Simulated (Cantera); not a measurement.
A perfectly stirred reactor is fed with C₂H₄ : O₂ : N₂ = 1 : 2.5 : 9.4 (molar parts), equivalence ratio 1.2, at 1.01 bar; it is adiabatic with a 575 K inlet, and is followed from long to short residence time, starting on the burning branch (τ in s: 0.15, 0.064, 0.027, 0.011, 0.0048, 0.002, 0.00085, 0.00036, 0.00015, 6.4e-05, 2.7e-05, 1.1e-05, 4.8e-06).

Model: GRI-Mech 3.0 (53 species, 325 reactions), integrated in Cantera. GRI-Mech 3.0 was tuned for natural gas; its chemistry of ethylene as a main component is partial and can be far from experiment.

### Question
Predict: blow-out, bracketed by the residence times tried; x(C₂H₄) at τ = 0.150 s; x(O₂) at τ = 0.150 s; x(CH₂) at τ = 0.150 s; x(CO₂) at τ = 0.150 s; x(CH₄) at τ = 0.150 s; x(C₂H₄) at τ = 0.850 ms; x(O₂) at τ = 0.850 ms; x(CH₂) at τ = 0.850 ms; x(CO₂) at τ = 0.850 ms; x(CH₄) at τ = 0.850 ms.

### Answer
```json
{
 "blow_out_bracketed_by_the_residence_times_tried": "burning at 27.0 µs, out at 11.0 µs",
 "x(C₂H₄) at τ = 0.150 s": "3.69e-7",
 "x(O₂) at τ = 0.150 s": "0.00236",
 "x(CH₂) at τ = 0.150 s": "7.61e-8",
 "x(CO₂) at τ = 0.150 s": "0.0820",
 "x(CH₄) at τ = 0.150 s": "5.26e-8",
 "x(C₂H₄) at τ = 0.850 ms": "3.13e-5",
 "x(O₂) at τ = 0.850 ms": "0.00946",
 "x(CH₂) at τ = 0.850 ms": "4.06e-6",
 "x(CO₂) at τ = 0.850 ms": "0.0713",
 "x(CH₄) at τ = 0.850 ms": "1.13e-6"
}
```
